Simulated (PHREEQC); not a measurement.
Part of a PHREEQC output (ion-association model, phreeqc.dat) (species under 1e-09 mol/kgw left out):

```
Initial solution 1.

-----------------------------Solution composition------------------------------

	Elements           Molality       Moles

	Ca                8.900e-03   8.900e-03
	Na                2.000e-02   2.000e-02
	P                 1.000e-02   1.000e-02
	S(6)              8.900e-03   8.900e-03

----------------------------Description of solution----------------------------

                                       pH  =   7.909      Charge balance
                                       pe  =   4.000
    Specific Conductance (µS/cm,  25°C)  = 2605
                        Density (g/cm³)  =   0.99957
                               Volume (L)  =   1.00306
                        Activity of water  =   0.999
                 Ionic strength (mol/kgw)  =   4.480e-02
                       Mass of water (kg)  =   1.000e+00
                 Total alkalinity (eq/kg)  =   1.000e-02
                       Temperature (°C)  =  25.00
                  Electrical balance (eq)  =   8.049e-16
 Percent error, 100*(Cat-|An|)/(Cat+|An|)  =   0.00
                               Iterations  =  10
                                  Total H  = 1.110224e+02
                                  Total O  = 5.558182e+01

----------------------------Distribution of species----------------------------

                                               Log       Log       Log    mole V
   Species          Molality    Activity  Molality  Activity     Gamma  cm³/mol

   OH-             1.001e-06   8.198e-07    -5.999    -6.086    -0.087     -3.89
   H+              1.438e-08   1.234e-08    -7.842    -7.909    -0.066      0.00
   H2O             5.551e+01   9.993e-01     1.744    -0.000     0.000     18.07
Ca            8.900e-03
   Ca+2            4.073e-03   1.981e-03    -2.390    -2.703    -0.313    -17.65
   CaHPO4          2.902e-03   2.932e-03    -2.537    -2.533     0.004     (0)
   CaSO4           1.219e-03   1.231e-03    -2.914    -2.910     0.004      7.50
   CaPO4-          6.737e-04   5.623e-04    -3.172    -3.250    -0.078     (0)
   CaH2PO4+        3.258e-05   2.719e-05    -4.487    -4.566    -0.078     (0)
   CaOH+           3.218e-08   2.663e-08    -7.492    -7.575    -0.082     (0)
Na            2.000e-02
   Na+             1.956e-02   1.625e-02    -1.709    -1.789    -0.080     -1.23
   NaSO4-          3.411e-04   2.847e-04    -3.467    -3.546    -0.078     15.34
   NaHPO4-         1.025e-04   8.554e-05    -3.989    -4.068    -0.078     36.73
P             1.000e-02
   HPO4-2          5.646e-03   2.700e-03    -2.248    -2.569    -0.320      7.39
   CaHPO4          2.902e-03   2.932e-03    -2.537    -2.533     0.004     (0)
   CaPO4-          6.737e-04   5.623e-04    -3.172    -3.250    -0.078     (0)
   H2PO4-          6.427e-04   5.365e-04    -3.192    -3.270    -0.078     33.43
   NaHPO4-         1.025e-04   8.554e-05    -3.989    -4.068    -0.078     36.73
   CaH2PO4+        3.258e-05   2.719e-05    -4.487    -4.566    -0.078     (0)
   PO4-3           5.679e-07   9.865e-08    -6.246    -7.006    -0.760    -21.76
S(6)          8.900e-03
   SO4-2           7.340e-03   3.496e-03    -2.134    -2.456    -0.322     15.19
   CaSO4           1.219e-03   1.231e-03    -2.914    -2.910     0.004      7.50
   NaSO4-          3.411e-04   2.847e-04    -3.467    -3.546    -0.078     15.34
   HSO4-           5.067e-09   4.193e-09    -8.295    -8.378    -0.082     40.44

------------------------------Saturation indices-------------------------------

  Phase               SI** log IAP   log K(298 K,   1 atm)

  Gypsum           -0.58     -5.16   -4.58  CaSO4:2H2O
  H2(g)           -23.87    -26.97   -3.10  H2
  H2O(g)           -1.50     -0.00    1.50  H2O
  Hydroxyapatite   13.83     10.41   -3.42  Ca5(PO4)3OH
  O2(g)           -35.55    -38.45   -2.89  O2

**For a gas, SI = log10(fugacity). Fugacity = pressure * phi / 1 atm.
  For ideal gases, phi = 1.
```

### Question
What share of the P does its main species hold, and what mean charge does dissolved P carry?

### Answer
HPO4-2 holds 56 % of the P; over all its species the charge per P is -1.27.

This is a speciation only: nothing precipitates in the calculation. The solution is supersaturated, for example in Hydroxyapatite, so a real one may precipitate; this is no full list. Complexes and solids missing from the database can't appear. Rows of some solids may be left out of the saturation table. The pe isn't typed and stays at its default of 4, so the indices of metals, sulfur and redox gases mean little.
